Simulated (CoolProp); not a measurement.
The fluid at 450 K and 1.52 MPa expands adiabatically to 0.197 MPa with isentropic efficiency 0.7. The same conditions are run with several fluids, on thermodynamics alone (safety and materials aside).

The numbers come from the reference Helmholtz-energy equation of state of each fluid (R134a: Tillner-Roth 1994; R21: Platzer 1990; isopentane: Lemmon 2006; R245ca: Zhou 2016; propyne: Polt 1992) in CoolProp. The equations of Platzer and Polt are older, rougher fits.

| fluid | work (kJ/kg) | final temperature (K) | final density (kg/m³) |
|---|---|---|---|
| R134a | 46.3 | 397.7 | 6.16 |
| R21 | 42.7 | 371.8 | 6.73 |
| isopentane | 63.1 | 408.8 | 4.31 |
| R245ca | 34.6 | 408.2 | 7.98 |
| propyne | 114 | 379.4 | 2.54 |
